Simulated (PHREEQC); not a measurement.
Synthetic water in mg/kgw, 13 °C, pH 2.06, pe 10.5: Na 2860; K 492; Ca 708; Mg 660; Cl 1330; S(6) as SO4 10900; Cu(2) 73.6.

Valence states are taken as typed.

Model: ion-association model, wateq4f.dat, run in PHREEQC.

### Question
Give the saturation index SI = log(IAP/K) of Mirabilite (Na2SO4:10H2O), Gypsum (CaSO4:2H2O), before anything precipitates. Which could form?

### Answer
Mirabilite -2.24; Gypsum +0.26. Supersaturated: Gypsum. (pH 2.06.)

At this temperature some constants are extrapolated from 25 °C, and those without enthalpy data are left unchanged.

A positive SI says that a solid can form, not how fast.
